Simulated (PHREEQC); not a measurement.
Part of a PHREEQC output (ion-association model, wateq4f.dat) (species under 1e-09 mol/kgw left out):

```
Initial solution 1.

-----------------------------Solution composition------------------------------

	Elements           Molality       Moles

	Cl                7.900e-03   7.900e-03
	F                 6.000e-04   6.000e-04
	N(-3)             8.200e-03   8.200e-03
	Na                4.800e-03   4.800e-03
	Se(6)             2.400e-03   2.400e-03

----------------------------Description of solution----------------------------

                                       pH  =   3.787      Charge balance
                                       pe  =   4.000
                        Activity of water  =   1.000
                 Ionic strength (mol/kgw)  =   1.557e-02
                       Mass of water (kg)  =   1.000e+00
                 Total alkalinity (eq/kg)  =  -3.000e-04
                       Temperature (°C)  =  25.00
                  Electrical balance (eq)  =   4.701e-16
 Percent error, 100*(Cat-|An|)/(Cat+|An|)  =   0.00
                               Iterations  =   8
                                  Total H  = 1.110455e+02
                                  Total O  = 5.551582e+01

----------------------------Distribution of species----------------------------

                                               Log       Log       Log    mole V
   Species          Molality    Activity  Molality  Activity     Gamma  cm³/mol

   H+              1.817e-04   1.633e-04    -3.741    -3.787    -0.046      0.00
   H2O             5.551e+01   9.996e-01     1.744    -0.000     0.000     18.07
Cl            7.900e-03
   Cl-             7.900e-03   6.954e-03    -2.102    -2.158    -0.055     (0)
F             6.000e-04
   F-              4.927e-04   4.335e-04    -3.307    -3.363    -0.056     (0)
   HF              1.058e-04   1.061e-04    -3.976    -3.974     0.002     (0)
   NaF             1.054e-06   1.058e-06    -5.977    -5.975     0.002     (0)
   HF2-            2.007e-07   1.765e-07    -6.697    -6.753    -0.056     (0)
   H2F2            2.926e-08   2.936e-08    -7.534    -7.532     0.002     (0)
N(-3)         8.200e-03
   NH4+            8.200e-03   7.238e-03    -2.086    -2.140    -0.054     (0)
   NH3             2.526e-08   2.526e-08    -7.598    -7.598     0.000     (0)
Na            4.800e-03
   Na+             4.799e-03   4.243e-03    -2.319    -2.372    -0.054     (0)
   NaF             1.054e-06   1.058e-06    -5.977    -5.975     0.002     (0)
Se(6)         2.400e-03
   SeO4-2          2.388e-03   1.449e-03    -2.622    -2.839    -0.217     (0)
   HSeO4-          1.226e-05   1.082e-05    -4.912    -4.966    -0.054     (0)

------------------------------Saturation indices-------------------------------

  Phase               SI** log IAP   log K(298 K,   1 atm)

  H2(g)           -15.57    -18.72   -3.15  H2
  H2O(g)           -1.51     -0.00    1.51  H2O
  Halite           -6.11     -4.53    1.58  NaCl
  NH3(g)           -9.37     -7.60    1.77  NH3
  O2(g)           -52.04    -54.93   -2.89  O2

**For a gas, SI = log10(fugacity). Fugacity = pressure * phi / 1 atm.
  For ideal gases, phi = 1.
```

Problem. What share of the F does its main species hold, and what mean charge does dissolved F carry?

Solution. F- holds 82 % of the F; over all its species the charge per F is -0.82.

This is a speciation only: nothing precipitates in the calculation. Rows of some solids may be left out of the saturation table. The pe isn't typed and stays at its default of 4, so the indices of metals, sulfur and redox gases mean little.
